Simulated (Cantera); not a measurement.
Standard-state values (1 bar) from the NASA 1993 polynomials, evaluated with Cantera. Values are per mole of reaction as written; species without (g) are pure solids or liquids, kept so even where they would boil at 1 bar.

F₂(g) + PbCl₂ = PbF₂ + 2 Cl(g)

```
T (K)  ΔH° (kJ)  ΔS° (J/K)  ΔG° (kJ)  log10 K
-----  --------  ---------  --------  -------
450       -73.8      107.7    -122.3    14.19
500         [?]        [?]       [?]      [?]
550         [?]        [?]       [?]      [?]
600       -70.9      112.9    -138.6    12.07
650       -68.7      116.4    -144.4    11.60
700       -65.9      120.6    -150.3    11.21
750       -63.3      124.2    -156.4    10.89
```

Question: What belongs in the gaps?

Answer: 
- 500, ΔH° (kJ): -73.4
- 500, ΔS° (J/K): 108.6
- 500, ΔG° (kJ): -127.7
- 500, log10 K: 13.34
- 550, ΔH° (kJ): -73.0
- 550, ΔS° (J/K): 109.3
- 550, ΔG° (kJ): -133.1
- 550, log10 K: 12.64
